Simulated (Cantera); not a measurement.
A Cantera script and what it prints.

```python
import numpy as np
import cantera as ct

gas_names = """
    O2 F2
""".split()
cond_names = """
    Cu(cr) CuF2(L) CuO(s) Cu2O(s)
""".split()


# ... load() reads the species with a 1 bar reference pressure and builds the phases ...
species = {s.name: s for s in load("nasa_gas.yaml", gas_names) + load("nasa_condensed.yaml", cond_names)}
T = 1150
g = {n: (s.thermo.h(T) - T * s.thermo.s(T)) / (ct.gas_constant * T * np.log(10)) for n, s in species.items()}
valid = cond_names  # the entries whose range holds T


def stable(la, lb):
    # potentials (over RT ln 10) of the two non-metals from log10 p(O2) and log10 p(F2) in bar
    mu = {}
    mu["O"] = (g["O2"] + la) / 2
    mu["F"] = (g["F2"] + lb) / 2
    cost = {}
    for n in valid:
        c = species[n].composition
        cost[n] = (g[n] - sum(c.get(e, 0) * m for e, m in mu.items())) / c["Cu"]
    return min(cost, key=cost.get)


results = []
for lb in [0, -3.5, -7, -10.5, -14, -17.5, -21, -24.5, -28, -31.5, -35]:
    row = [stable(la, lb) for la in [-13, -12.3, -11.6, -10.9, -10.2, -9.5, -8.8, -8.1, -7.4, -6.7, -6, -5.3, -4.6, -3.9, -3.2, -2.5, -1.8, -1.1, -0.4, 0.3, 1]]
    results.append(row)
    print(f"{lb:6.1f}  " + " ".join(f"{valid.index(n):x}" for n in row))
print("key: " + ", ".join(f"{i:x} {n}" for i, n in enumerate(valid)))
```

Result:

```
   0.0  1 1 1 1 1 1 1 1 1 1 1 1 1 1 1 1 1 1 1 1 1
  -3.5  1 1 1 1 1 1 1 1 1 1 1 1 1 1 1 1 1 1 1 1 1
  -7.0  1 1 1 1 1 1 1 1 1 1 1 1 1 1 1 1 1 1 1 1 1
 -10.5  1 1 1 1 1 1 1 1 1 1 1 1 1 1 1 1 1 1 1 1 1
 -14.0  1 1 1 1 1 1 1 1 1 1 1 1 1 1 1 1 1 1 1 1 2
 -17.5  0 0 0 0 0 0 0 0 3 3 3 3 3 3 3 3 2 2 2 2 2
 -21.0  0 0 0 0 0 0 0 0 3 3 3 3 3 3 3 3 2 2 2 2 2
 -24.5  0 0 0 0 0 0 0 0 3 3 3 3 3 3 3 3 2 2 2 2 2
 -28.0  0 0 0 0 0 0 0 0 3 3 3 3 3 3 3 3 2 2 2 2 2
 -31.5  0 0 0 0 0 0 0 0 3 3 3 3 3 3 3 3 2 2 2 2 2
 -35.0  0 0 0 0 0 0 0 0 3 3 3 3 3 3 3 3 2 2 2 2 2
key: 0 Cu(cr), 1 CuF2(L), 2 CuO(s), 3 Cu2O(s)
```

Cantera with NASA thermochemical tables; ideal gases at 1 bar, condensed phases pure.
